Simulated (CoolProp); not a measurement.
A single-stage vapour-compression cycle with the fluid: evaporating at 306.15 K (dew point), condensing at 339.15 K (bubble point), superheat 0 K, subcooling 5 K, compressor efficiency 0.9, no pressure losses. The same conditions are run with several fluids, on thermodynamics alone (safety and materials aside).

Values from CoolProp's reference Helmholtz-energy equation of state of each fluid (dimethyl ether: Wu 2011; chloromethane (R40): Thol 2014; isobutane: Bücker 2006; isohexane: Lemmon 2006; ethanol: Schroeder 2014; R1234ze(E): Thol 2016).

Rank dimethyl ether, chloromethane (R40), isobutane, isohexane, ethanol, R1234ze(E) by cooling COP, highest first.

ethanol (7.85), isohexane (7.54), chloromethane (R40) (7.42), dimethyl ether (7.27), isobutane (7.13), R1234ze(E) (6.88)

```
fluid                pressure ratio  discharge temperature (K)  refrigerating effect (kJ/kg)  volumetric capacity (kJ/m³)
-------------------  --------------  -------------------------  ----------------------------  ---------------------------
dimethyl ether                 2.24                      347.2                           316                         4890
chloromethane (R40)            2.26                      365.6                           316                         5190
isobutane                      2.26                      339.1                           247                         2810
isohexane                      3.12                      339.2                           276                          373
ethanol                        4.92                      376.1                           838                          189
R1234ze(E)                     2.33                      339.3                           119                         3980
```

The compression ends wet for: isobutane; isohexane.
